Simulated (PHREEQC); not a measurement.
Part of a PHREEQC output (ion-association model, wateq4f.dat) (species under 1e-09 mol/kgw left out):

```
Initial solution 1.

-----------------------------Solution composition------------------------------

	Elements           Molality       Moles

	B                 4.000e-03   4.000e-03
	F                 1.500e-02   1.500e-02
	N(-3)             1.500e-02   1.500e-02
	Na                4.400e-03   4.400e-03
	P                 2.400e-03   2.400e-03

----------------------------Description of solution----------------------------

                                       pH  =   7.437      Charge balance
                                       pe  =   4.000
                        Activity of water  =   0.999
                 Ionic strength (mol/kgw)  =   2.088e-02
                       Mass of water (kg)  =   1.000e+00
                 Total alkalinity (eq/kg)  =   2.000e-03
                       Temperature (°C)  =  25.00
                  Electrical balance (eq)  =   1.071e-11
 Percent error, 100*(Cat-|An|)/(Cat+|An|)  =   0.00
                               Iterations  =   8
                                  Total H  = 1.110872e+02
                                  Total O  = 5.552782e+01

----------------------------Distribution of species----------------------------

                                               Log       Log       Log    mole V
   Species          Molality    Activity  Molality  Activity     Gamma  cm³/mol

   OH-             3.164e-07   2.735e-07    -6.500    -6.563    -0.063     (0)
   H+              4.119e-08   3.658e-08    -7.385    -7.437    -0.052      0.00
   H2O             5.551e+01   9.993e-01     1.744    -0.000     0.000     18.07
B             4.000e-03
   H3BO3           3.904e-03   3.922e-03    -2.409    -2.406     0.002     (0)
   H2BO3-          7.182e-05   6.171e-05    -4.144    -4.210    -0.066     (0)
   BF(OH)3-        2.348e-05   2.018e-05    -4.629    -4.695    -0.066     (0)
   BF2(OH)2-       1.190e-06   1.022e-06    -5.924    -5.990    -0.066     (0)
F             1.500e-02
   F-              1.495e-02   1.292e-02    -1.825    -1.889    -0.063     (0)
   NaF             2.810e-05   2.823e-05    -4.551    -4.549     0.002     (0)
   BF(OH)3-        2.348e-05   2.018e-05    -4.629    -4.695    -0.066     (0)
   BF2(OH)2-       1.190e-06   1.022e-06    -5.924    -5.990    -0.066     (0)
   HF              7.054e-07   7.088e-07    -6.152    -6.149     0.002     (0)
   HF2-            4.064e-08   3.514e-08    -7.391    -7.454    -0.063     (0)
N(-3)         1.500e-02
   NH4+            1.480e-02   1.285e-02    -1.830    -1.891    -0.061     (0)
   NH3             2.003e-04   2.003e-04    -3.698    -3.698     0.000     (0)
Na            4.400e-03
   Na+             4.363e-03   3.797e-03    -2.360    -2.421    -0.060     (0)
   NaF             2.810e-05   2.823e-05    -4.551    -4.549     0.002     (0)
   NaHPO4-         8.427e-06   7.362e-06    -5.074    -5.133    -0.059     (0)
P             2.400e-03
   HPO4-2          1.721e-03   9.943e-04    -2.764    -3.002    -0.238     (0)
   H2PO4-          6.705e-04   5.858e-04    -3.174    -3.232    -0.059     (0)
   NaHPO4-         8.427e-06   7.362e-06    -5.074    -5.133    -0.059     (0)
   PO4-3           4.212e-08   1.226e-08    -7.376    -7.912    -0.536     (0)
   H3PO4           3.139e-09   3.154e-09    -8.503    -8.501     0.002     (0)

------------------------------Saturation indices-------------------------------

  Phase               SI** log IAP   log K(298 K,   1 atm)

  H2(g)           -22.87    -26.02   -3.15  H2
  H2O(g)           -1.51     -0.00    1.51  H2O
  NH3(g)           -5.47     -3.70    1.77  NH3
  O2(g)           -37.44    -40.33   -2.89  O2

**For a gas, SI = log10(fugacity). Fugacity = pressure * phi / 1 atm.
  For ideal gases, phi = 1.
```

Question: What share of the B does its main species hold, and what mean charge does dissolved B carry?

Answer: H3BO3 holds 98 % of the B; over all its species the charge per B is -0.02.

Precipitation was switched off in this run. Complexes and solids missing from the database can't appear. H3PO4, which wateq4f.dat lacks, is added to it with the constant of phreeqc.dat. Real BF4- forms and hydrolyses slowly; the run takes it at equilibrium. Rows of some solids may be left out of the saturation table. The pe isn't typed and stays at its default of 4, so the indices of metals, sulfur and redox gases mean little.
